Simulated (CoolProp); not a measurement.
A single-stage vapour-compression cycle with R1234ze(Z): evaporating at 298.15 K (dew point), condensing at 340.15 K (bubble point), superheat 8 K, subcooling 8 K, compressor efficiency 0.7, no pressure losses. Each further row changes one setting.

Values from CoolProp's reference Helmholtz-energy equation of state, Akasaka 2019.

```csv
case,cooling COP,pressure ratio,discharge temperature (K),refrigerating effect (kJ/kg),volumetric capacity (kJ/m³)
as stated,4.41,3.50,357.6,168,1430
evaporating temperature 303.15 K,5.19,2.96,356.0,172,1720
condensing temperature 335.15 K,5.13,3.07,352.0,175,1490
subcooling 13 K,4.59,3.50,357.6,175,1490
superheat 18 K,4.45,3.50,367.7,177,1450
compressor efficiency 0.6,3.78,3.50,363.6,168,1430
```
